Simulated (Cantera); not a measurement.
Thermodynamics of fluorocarbon and chlorocarbon gases, feed CCl₄ + HCl

A closed system holds: 1 mol CCl₄, 1.1 mol HCl, held at 2.30 mbar.

Cantera equilibrium calculation (NASA polynomials, part measured and part estimated; ideal gas, pure solids and liquids). Candidate condensed phases: C, C₆H₆, C₇H₈, C₈H₁₈; 91 gas species. The tables' values for CCl are old estimates; treat these amounts as uncertain. The numbers say what is thermodynamically allowed, not how fast it happens.

```
T (°C)   x Cl   x HCl       x H     x Cl₂      x C₃  n C(graphite)
------  -----  ------  --------  --------  --------  -------------
1377    0.717   0.228   8.93e-7    0.0551    <1e-12          1.000
1527    0.768   0.219   1.21e-5    0.0136  4.98e-11          1.000
1677    0.780   0.216  0.000119   0.00380   3.40e-9          1.000
1827    0.783   0.215  0.000851   0.00125   1.25e-7          1.000
1977    0.786   0.208   0.00460  0.000475   2.83e-6          1.000
2127    0.792   0.186    0.0185  0.000206   4.26e-5          0.999
2277    0.803   0.139    0.0515   9.93e-5  0.000463          0.989
2427    0.810  0.0807    0.0973   5.17e-5   0.00383          0.919
2577    0.793  0.0371     0.132   2.71e-5    0.0251          0.455
```
x: gas mole fraction; n: condensed amount in mol.

From 1377 °C to 2577 °C the condensed part is C(graphite). The main C-bearing gas is C₂Cl₂ at 1377 °C and C₃ at 2577 °C.
